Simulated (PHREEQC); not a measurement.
Part of a PHREEQC output (ion-association model, phreeqc.dat) (species under 1e-09 mol/kgw left out):

```
Initial solution 1.

-----------------------------Solution composition------------------------------

	Elements           Molality       Moles

	Cl                3.300e-05   3.300e-05
	K                 3.300e-05   3.300e-05
	Mg                4.000e-03   4.000e-03
	S(6)              4.000e-03   4.000e-03
	Si                3.300e-04   3.300e-04

----------------------------Description of solution----------------------------

                                       pH  =   6.625      Charge balance
                                       pe  =   4.000
    Specific Conductance (µS/cm,  25°C)  = 706
                        Density (g/cm³)  =   0.99755
                               Volume (L)  =   1.00297
                        Activity of water  =   1.000
                 Ionic strength (mol/kgw)  =   1.233e-02
                       Mass of water (kg)  =   1.000e+00
                 Total alkalinity (eq/kg)  =   6.302e-17
                       Temperature (°C)  =  25.00
                  Electrical balance (eq)  =  -2.185e-13
 Percent error, 100*(Cat-|An|)/(Cat+|An|)  =  -0.00
                               Iterations  =   4
                                  Total H  = 1.110138e+02
                                  Total O  = 5.552354e+01

----------------------------Distribution of species----------------------------

                                               Log       Log       Log    mole V
   Species          Molality    Activity  Molality  Activity     Gamma  cm³/mol

   H+              2.615e-07   2.371e-07    -6.583    -6.625    -0.043      0.00
   OH-             4.792e-08   4.269e-08    -7.319    -7.370    -0.050     -4.02
   H2O             5.551e+01   9.999e-01     1.744    -0.000     0.000     18.07
Cl            3.300e-05
   Cl-             3.300e-05   2.942e-05    -4.481    -4.531    -0.050     18.15
K             3.300e-05
   K+              3.255e-05   2.901e-05    -4.487    -4.537    -0.050      9.08
   KSO4-           4.490e-07   4.027e-07    -6.348    -6.395    -0.047     34.18
Mg            4.000e-03
   Mg+2            3.075e-03   2.003e-03    -2.512    -2.698    -0.186    -21.58
   MgSO4           9.249e-04   9.275e-04    -3.034    -3.033     0.001      5.84
   MgOH+           3.408e-08   3.067e-08    -7.468    -7.513    -0.046     (0)
S(6)          4.000e-03
   SO4-2           3.075e-03   1.976e-03    -2.512    -2.704    -0.192     14.81
   MgSO4           9.249e-04   9.275e-04    -3.034    -3.033     0.001      5.84
   KSO4-           4.490e-07   4.027e-07    -6.348    -6.395    -0.047     34.18
   HSO4-           5.098e-08   4.553e-08    -7.293    -7.342    -0.049     40.35
Si            3.300e-04
   H4SiO4          3.298e-04   3.307e-04    -3.482    -3.481     0.001     52.08
   H3SiO4-         2.305e-07   2.057e-07    -6.637    -6.687    -0.049     28.05

------------------------------Saturation indices-------------------------------

  Phase               SI** log IAP   log K(298 K,   1 atm)

  Chalcedony        0.07     -3.48   -3.55  SiO2
  Chrysotile       -7.51     24.69   32.20  Mg3Si2O5(OH)4
  H2(g)           -21.30    -24.40   -3.10  H2
  H2O(g)           -1.50     -0.00    1.50  H2O
  O2(g)           -40.69    -43.58   -2.89  O2
  Quartz            0.50     -3.48   -3.98  SiO2
  Sepiolite        -5.10     10.66   15.76  Mg2Si3O7.5OH:3H2O
  Sepiolite(d)     -8.00     10.66   18.66  Mg2Si3O7.5OH:3H2O
  SiO2(a)          -0.77     -3.48   -2.71  SiO2
  Sylvite          -9.97     -9.07    0.90  KCl
  Talc             -3.67     17.73   21.40  Mg3Si4O10(OH)2

**For a gas, SI = log10(fugacity). Fugacity = pressure * phi / 1 atm.
  For ideal gases, phi = 1.
```

Question: What share of the K does its main species hold, and what mean charge does dissolved K carry?

Answer: K+ holds 99 % of the K; over all its species the charge per K is 0.97.

Precipitation was switched off in this run. The solution is supersaturated, for example in Quartz (slow to form), Chalcedony (slow to form), so a real one may precipitate; this is no full list. Rows of some solids may be left out of the saturation table. The pe isn't typed and stays at its default of 4, so the indices of metals, sulfur and redox gases mean little.
